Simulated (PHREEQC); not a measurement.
Part of a PHREEQC output (ion-association model, phreeqc.dat) (species under 1e-09 mol/kgw left out):

```
Initial solution 1.

-----------------------------Solution composition------------------------------

	Elements           Molality       Moles

	Cu(2)             1.200e-03   1.200e-03
	F                 3.400e-02   3.400e-02
	S(6)              1.200e-03   1.200e-03

----------------------------Description of solution----------------------------

                                       pH  =   2.403      Charge balance
                                       pe  =   4.000
    Specific Conductance (µS/cm,  40°C)  = 2517
                        Density (g/cm³)  =   0.99270
                               Volume (L)  =   1.00823
                        Activity of water  =   0.999
                 Ionic strength (mol/kgw)  =   8.317e-03
                       Mass of water (kg)  =   1.000e+00
                 Total alkalinity (eq/kg)  =  -3.400e-02
                       Temperature (°C)  =  40.00
                  Electrical balance (eq)  =  -2.411e-15
 Percent error, 100*(Cat-|An|)/(Cat+|An|)  =  -0.00
                               Iterations  =   8
                                  Total H  = 1.110464e+02
                                  Total O  = 5.551102e+01

----------------------------Distribution of species----------------------------

                                               Log       Log       Log    mole V
   Species          Molality    Activity  Molality  Activity     Gamma  cm³/mol

   H+              4.313e-03   3.955e-03    -2.365    -2.403    -0.038      0.00
   H2O             5.551e+01   9.993e-01     1.744    -0.000     0.000     18.16
Cu(2)         1.200e-03
   Cu+2            1.051e-03   7.241e-04    -2.978    -3.140    -0.162    -26.65
   CuSO4           8.766e-05   8.783e-05    -4.057    -4.056     0.001     14.62
   CuF+            6.117e-05   5.547e-05    -4.213    -4.256    -0.042     (0)
   CuOH+           2.018e-09   1.830e-09    -8.695    -8.738    -0.043     (0)
F             3.400e-02
   HF              2.887e-02   2.893e-02    -1.540    -1.539     0.001     13.06
   F-              4.079e-03   3.693e-03    -2.389    -2.433    -0.043     -1.27
   HF2-            4.945e-04   4.484e-04    -3.306    -3.348    -0.042     22.58
   CuF+            6.117e-05   5.547e-05    -4.213    -4.256    -0.042     (0)
S(6)          1.200e-03
   SO4-2           7.897e-04   5.383e-04    -3.103    -3.269    -0.166     16.03
   HSO4-           3.226e-04   2.925e-04    -3.491    -3.534    -0.042     41.07
   CuSO4           8.766e-05   8.783e-05    -4.057    -4.056     0.001     14.62

------------------------------Saturation indices-------------------------------

  Phase               SI** log IAP   log K(313 K,   1 atm)

  H2(g)           -12.89    -16.02   -3.13  H2
  H2O(g)           -1.14     -0.00    1.14  H2O
  O2(g)           -52.75    -55.74   -2.98  O2

**For a gas, SI = log10(fugacity). Fugacity = pressure * phi / 1 atm.
  For ideal gases, phi = 1.
```

What share of the F does its main species hold, and what mean charge does dissolved F carry?

HF holds 85 % of the F; over all its species the charge per F is -0.13.

No solid was allowed to form. Away from 25 °C the constants follow the database's enthalpies or fits; those with neither stay at their 25 °C values. Rows of some solids may be left out of the saturation table. The pe isn't typed and stays at its default of 4, so the indices of metals, sulfur and redox gases mean little. The printed conductance leaves out ions that have no diffusion coefficient in the database. Solids whose constants lack an enthalpy keep their 25 °C log K in the table.
